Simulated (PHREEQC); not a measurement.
PHREEQC input (Pitzer model, pitzer.dat):

```
SOLUTION 1
  temp 25
  units mol/kgw
  pH 7 charge
  Cl 1.3
  Li 1.3
END
```

Output (species under 1e-10 mol/kgw left out):

```
Initial solution 1.

-----------------------------Solution composition------------------------------

	Elements           Molality       Moles

	Cl                1.300e+00   1.300e+00
	Li                1.300e+00   1.300e+00

----------------------------Description of solution----------------------------

                                       pH  =   6.728      Charge balance
                                       pe  =   4.000
    Specific Conductance (µS/cm,  25°C)  = 89074
                        Density (g/cm³)  =   1.02723
                               Volume (L)  =   1.02714
                        Activity of water  =   0.952
                 Ionic strength (mol/kgw)  =   1.300e+00
                       Mass of water (kg)  =   1.000e+00
                 Total alkalinity (eq/kg)  =   1.061e-16
                       Temperature (°C)  =  25.00
                  Electrical balance (eq)  =  -2.001e-14
 Percent error, 100*(Cat-|An|)/(Cat+|An|)  =  -0.00
                               Iterations  =   6
                         Gamma iterations  =   4
                      Osmotic coefficient  =   1.05268
                         Density of water  =   0.99704
                                  Total H  = 1.110124e+02
                                  Total O  = 5.550622e+01

----------------------------Distribution of species----------------------------

                                                    MacInnes  MacInnes
                                MacInnes       Log       Log       Log    mole V
   Species          Molality    Activity  Molality  Activity     Gamma  cm³/mol

   OH-             1.585e-07   5.150e-08    -6.800    -7.288    -0.488     -1.65
   H+              1.585e-07   1.871e-07    -6.800    -6.728     0.072      0.00
   H2O             5.551e+01   9.519e-01     1.744    -0.021     0.000     18.07
Cl            1.300e+00
   Cl-             1.300e+00   7.674e-01     0.114    -0.115    -0.229     19.06
Li            1.300e+00
   Li+             1.300e+00   1.446e+00     0.114     0.160     0.046     -0.47

------------------------------Saturation indices-------------------------------

  Phase               SI** log IAP   log K(298 K,   1 atm)

  H2O(g)           -1.52     -0.02    1.50  H2O

**For a gas, SI = log10(fugacity). Fugacity = pressure * phi / 1 atm.
  For ideal gases, phi = 1.
```

No solid was allowed to form. Species that the database lacks are ignored. Rows of some solids may be left out of the saturation table. The pe isn't typed and stays at its default of 4, so the indices of metals, sulfur and redox gases mean little.
